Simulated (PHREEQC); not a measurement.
Part of a PHREEQC output (ion-association model, wateq4f.dat) (species under 1e-09 mol/kgw left out):

```
Initial solution 1.

-----------------------------Solution composition------------------------------

	Elements           Molality       Moles

	Cl                9.200e-01   9.200e-01
	Mn(2)             4.600e-01   4.600e-01
	Na                4.111e-01   4.111e-01
	S(-2)             4.100e-01   4.100e-01

----------------------------Description of solution----------------------------

                                       pH  =   9.017      Charge balance
                                       pe  =   4.000
                        Activity of water  =   0.966
                 Ionic strength (mol/kgw)  =   1.436e+00
                       Mass of water (kg)  =   1.000e+00
                 Total alkalinity (eq/kg)  =   4.111e-01
                       Temperature (°C)  =  25.00
                  Electrical balance (eq)  =  -2.926e-12
 Percent error, 100*(Cat-|An|)/(Cat+|An|)  =  -0.00
                               Iterations  =   7
                                  Total H  = 1.114259e+02
                                  Total O  = 5.550849e+01

----------------------------Distribution of species----------------------------

                                               Log       Log       Log    mole V
   Species          Molality    Activity  Molality  Activity     Gamma  cm³/mol

   OH-             1.818e-05   1.006e-05    -4.740    -4.997    -0.257     (0)
   H+              1.310e-09   9.609e-10    -8.883    -9.017    -0.135      0.00
   H2O             5.551e+01   9.658e-01     1.744    -0.015     0.000     18.07
Cl            9.200e-01
   Cl-             7.331e-01   4.263e-01    -0.135    -0.370    -0.235     (0)
   MnCl+           1.517e-01   9.442e-02    -0.819    -1.025    -0.206     (0)
   MnCl2           1.262e-02   1.757e-02    -1.899    -1.755     0.144     (0)
   MnCl3-          3.314e-03   2.063e-03    -2.480    -2.686    -0.206     (0)
Mn(2)         4.600e-01
   Mn+2            2.901e-01   5.437e-02    -0.537    -1.265    -0.727     (0)
   MnCl+           1.517e-01   9.442e-02    -0.819    -1.025    -0.206     (0)
   MnCl2           1.262e-02   1.757e-02    -1.899    -1.755     0.144     (0)
   MnCl3-          3.314e-03   2.063e-03    -2.480    -2.686    -0.206     (0)
   MnOH+           2.257e-03   1.405e-03    -2.647    -2.852    -0.206     (0)
   Mn(OH)3-        1.406e-09   8.750e-10    -8.852    -9.058    -0.206     (0)
Na            4.111e-01
   Na+             4.111e-01   3.050e-01    -0.386    -0.516    -0.130     (0)
S(-2)         4.100e-01
   HS-             4.084e-01   2.260e-01    -0.389    -0.646    -0.257     (0)
   H2S             1.364e-03   1.899e-03    -2.865    -2.722     0.144     (0)
   S-2             1.893e-04   2.841e-05    -3.723    -4.547    -0.824     (0)

------------------------------Saturation indices-------------------------------

  Phase               SI** log IAP   log K(298 K,   1 atm)

  Birnessite       -0.83     42.77   43.60  MnO2
  H2(g)           -26.03    -29.18   -3.15  H2
  H2O(g)           -1.53     -0.02    1.51  H2O
  H2S(g)           -1.72     -2.72   -1.00  H2S
  Halite           -2.47     -0.89    1.58  NaCl
  Hausmannite      15.25     76.28   61.03  Mn3O4
  Manganite         4.42     29.76   25.34  MnOOH
  MnCl2:4H2O       -4.78     -2.07    2.71  MnCl2:4H2O
  MnS(Green)        3.31      7.11    3.80  MnS
  Nsutite           0.21     42.77   42.56  MnO2
  O2(g)           -31.15    -34.04   -2.89  O2
  Pyrochroite       1.54     16.74   15.20  Mn(OH)2
  Pyrolusite        1.39     42.77   41.38  MnO2
  Sulfur           18.48      3.45  -15.03  S

**For a gas, SI = log10(fugacity). Fugacity = pressure * phi / 1 atm.
  For ideal gases, phi = 1.
```

Question: What share of the Cl does its main species hold, and what mean charge does dissolved Cl carry?

Answer: Cl- holds 80 % of the Cl; over all its species the charge per Cl is -0.64.

Precipitation was switched off in this run. The solution is supersaturated, for example in MnS(Green), Pyrochroite, so a real one may precipitate; this is no full list. The ionic strength is past about 0.7 mol/kgw, beyond the range of this activity model, so the values are rough. The polysulfide entries of wateq4f.dat were taken out for this run. Rows of some solids may be left out of the saturation table. The pe isn't typed and stays at its default of 4, so the indices of metals, sulfur and redox gases mean little.
